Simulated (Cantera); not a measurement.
What does this Cantera script print?

```python
import numpy as np
import cantera as ct

gas_names = """
    Si N2O O SiO NO2
""".split()
cond_names = """
    Si3N4(a) Si2N2O(s)
""".split()


# ... load() reads the species with a 1 bar reference pressure and builds the phases ...
species = {s.name: s for s in load("nasa_gas.yaml", gas_names) + load("nasa_condensed.yaml", cond_names)}
# Each term lists the table entries of one substance; the one whose range holds T is used.
reactions = {
    '3 Si(g) + 2 N2O(g) = 2 O(g) + Si3N4':
        [(-3, ['Si']), (-2, ['N2O']), (2, ['O']), (1, ['Si3N4(a)'])],
    '5 O(g) + Si2N2O = 2 SiO(g) + 2 NO2(g)':
        [(-5, ['O']), (-1, ['Si2N2O(s)']), (2, ['SiO']), (2, ['NO2'])],
}


def pick(names, T):
    return next(species[n] for n in names if species[n].thermo.min_temp <= T <= species[n].thermo.max_temp)


results = []
for label, terms in reactions.items():
    print(label)
    print("     T/K   dH/kJ  dS/(J/K)   dG/kJ   log10 K")
    for T in [300, 1323, 1373, 1423, 1473, 1523, 1573, 1623, 1673]:
        used = [(nu, pick(names, T)) for nu, names in terms]
        dH = sum(nu * s.thermo.h(T) for nu, s in used) / 1e6
        dS = sum(nu * s.thermo.s(T) for nu, s in used) / 1e3
        dG = dH - T * dS / 1e3
        logK = -dG * 1e6 / (ct.gas_constant * T * np.log(10))
        results.append((label, T, dH, dS, dG, logK, [s.name for _, s in used]))
        print(f"{T:8g} {dH:8.1f} {dS:8.1f} {dG:8.1f} {logK:8.2f}")
```

It prints:

```
3 Si(g) + 2 N2O(g) = 2 O(g) + Si3N4
     T/K   dH/kJ  dS/(J/K)   dG/kJ   log10 K
     300  -1759.6   -508.9  -1606.9   279.79
    1323  -1739.9   -487.0  -1095.5    43.25
    1373  -1738.1   -485.7  -1071.2    40.75
    1423  -1736.2   -484.4  -1046.9    38.43
    1473  -1734.3   -483.1  -1022.8    36.27
    1523  -1732.4   -481.8   -998.6    34.25
    1573  -1730.5   -480.6   -974.6    32.36
    1623  -1728.6   -479.4   -950.6    30.59
    1673  -1726.6   -478.2   -926.6    28.93
5 O(g) + Si2N2O = 2 SiO(g) + 2 NO2(g)
     T/K   dH/kJ  dS/(J/K)   dG/kJ   log10 K
     300   -430.9     51.9   -446.5    77.74
    1323   -480.9    -21.9   -452.0    17.84
    1373   -483.2    -23.6   -450.8    17.15
    1423   -485.5    -25.2   -449.6    16.50
    1473   -487.8    -26.8   -448.3    15.90
    1523   -490.0    -28.3   -447.0    15.33
    1573   -492.3    -29.8   -445.5    14.79
    1623   -494.6    -31.2   -444.0    14.29
    1673   -496.9    -32.6   -442.4    13.81
```

Cantera with NASA thermochemical tables; ideal gases at 1 bar, condensed phases pure. Condensed species are held in their standard states even where they would react or evaporate.
